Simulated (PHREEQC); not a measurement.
## Copper plating or etch bath: an equilibrium model

Consider water at 5 °C with 0.036 mol/kgw CuCl2 and 0.00062 mol/kgw HBF4. Closed to the air; pH follows from the charge balance.

Equilibrium calculation in PHREEQC: ion-association model, wateq4f.dat.

Task: Give the saturation index SI = log(IAP/K) of Atacamite (Cu2(OH)3Cl), CuF2:2H2O (CuF2:2H2O), before anything precipitates. Which could form?

Result: Atacamite -4.41; CuF2:2H2O -3.73. All of them are undersaturated. (pH 2.96.)

At this temperature some constants are extrapolated from 25 °C, and those without enthalpy data are left unchanged. Real BF4- forms and hydrolyses slowly; the run takes it at equilibrium.
